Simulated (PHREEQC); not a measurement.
Predominance of Cd at 25 °C: total Cd 0.001 mol/kgw, in an inert sodium salt; pH is set by adding NaOH or an inert acid, and the ionic strength runs from 0.015 to 0.41 mol/kgw over the map. No CO2 enters from the air. The second axis is log10 of total C(4) in mol/kgw; Cd is present as Cd, under 0.21 atm of O2. The run lets Cd(OH)2, Otavite precipitate or redissolve, and no other solid.  Each point names the form that holds most of the Cd.

Model: ion-association model, wateq4f.dat, run in PHREEQC.

```
log total C(4) | pH from 2 to 12 in steps of 0.62
    -1 | 1  1  1  1  1  3  3  3  3  3  3  3  3  3  3  3  2
  -1.5 | 1  1  1  1  1  3  3  3  3  3  3  3  3  3  3  3  2
    -2 | 1  1  1  1  1  1  3  3  3  3  3  3  3  3  3  3  2
  -2.5 | 1  1  1  1  1  1  3  3  3  3  3  3  3  3  3  3  2
    -3 | 1  1  1  1  1  1  1  3  3  3  3  3  3  3  3  2  2
  -3.5 | 1  1  1  1  1  1  1  1  1  1  1  2  2  2  2  2  2
    -4 | 1  1  1  1  1  1  1  1  1  1  1  2  2  2  2  2  2
  -4.5 | 1  1  1  1  1  1  1  1  1  1  1  2  2  2  2  2  2
    -5 | 1  1  1  1  1  1  1  1  1  1  1  2  2  2  2  2  2
  -5.5 | 1  1  1  1  1  1  1  1  1  1  1  2  2  2  2  2  2
    -6 | 1  1  1  1  1  1  1  1  1  1  1  2  2  2  2  2  2
  -6.5 | 1  1  1  1  1  1  1  1  1  1  1  2  2  2  2  2  2
    -7 | 1  1  1  1  1  1  1  1  1  1  1  2  2  2  2  2  2
```

Key: 1 = Cd+2, 2 = Cd(OH)2 (solid), 3 = Otavite (solid).

Phases and species missing from the database can't appear, and slow reactions may keep a real system off this map.
